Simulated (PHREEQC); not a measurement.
PHREEQC input (Pitzer model, pitzer.dat):

```
SOLUTION 1
  temp 25
  pressure 10
  units mol/kgw
  pH 7 charge
  S(6) 0.17
  Cl 0.00041
  Ca 4.5e-05
  K 0.00032
END
```

Output (species under 1e-08 mol/kgw left out):

```
Initial solution 1.

-----------------------------Solution composition------------------------------

	Elements           Molality       Moles

	Ca                4.500e-05   4.500e-05
	Cl                4.100e-04   4.100e-04
	K                 3.200e-04   3.200e-04
	S(6)              1.700e-01   1.700e-01

----------------------------Description of solution----------------------------

                                       pH  =   0.791      Charge balance
                                       pe  =   4.000
    Specific Conductance (µS/cm,  25°C)  = 65968
                        Density (g/cm³)  =   1.00814
                               Volume (L)  =   1.00850
                        Activity of water  =   0.994
                 Ionic strength (mol/kgw)  =   2.535e-01
                       Mass of water (kg)  =   1.000e+00
                 Total alkalinity (eq/kg)  =  -3.400e-01
                       Temperature (°C)  =  25.00
                           Pressure (atm)  = 10.00
                  Electrical balance (eq)  =   4.986e-14
 Percent error, 100*(Cat-|An|)/(Cat+|An|)  =   0.00
                               Iterations  =  18
                         Gamma iterations  =   4
                      Osmotic coefficient  =   0.89305
                         Density of water  =   0.99745
                                  Total H  = 1.113524e+02
                                  Total O  = 5.618622e+01

----------------------------Distribution of species----------------------------

                                                    MacInnes  MacInnes
                                MacInnes       Log       Log       Log    mole V
   Species          Molality    Activity  Molality  Activity     Gamma  cm³/mol

   H+              2.115e-01   1.619e-01    -0.675    -0.791    -0.116      0.00
   H2O             5.551e+01   9.939e-01     1.744    -0.003     0.000     18.06
Ca            4.500e-05
   Ca+2            4.500e-05   1.077e-05    -4.347    -4.968    -0.621    -17.06
Cl            4.100e-04
   Cl-             4.100e-04   2.867e-04    -3.387    -3.543    -0.155     18.51
K             3.200e-04
   K+              3.200e-04   2.285e-04    -3.495    -3.641    -0.146      9.42
S(6)          1.700e-01
   HSO4-           1.285e-01   9.625e-02    -0.891    -1.017    -0.125     40.68
   SO4-2           4.153e-02   6.295e-03    -1.382    -2.201    -0.819     16.89

------------------------------Saturation indices-------------------------------

  Phase               SI** log IAP   log K(298 K,  10 atm)

  Arcanite         -7.61     -9.48   -1.87  K2SO4
  Goergeyite      -16.00    -45.33  -29.33  K2Ca5(SO4)6H2O
  Gypsum           -2.58     -7.17   -4.59  CaSO4:2H2O
  H2O(g)           -1.50     -0.00    1.50  H2O
  Misenite        -38.44    -49.28  -10.84  K8H6(SO4)7
  Portlandite     -26.19    -31.37   -5.19  Ca(OH)2
  Sylvite          -8.09     -7.18    0.90  KCl
  Syngenite       -10.24    -16.65   -6.42  K2Ca(SO4)2:H2O

**For a gas, SI = log10(fugacity). Fugacity = pressure * phi / 1 atm.
  For ideal gases, phi = 1.
```

Precipitation was switched off in this run. Complexes and solids missing from the database can't appear. Rows of some solids may be left out of the saturation table. The pe isn't typed and stays at its default of 4, so the indices of metals, sulfur and redox gases mean little.
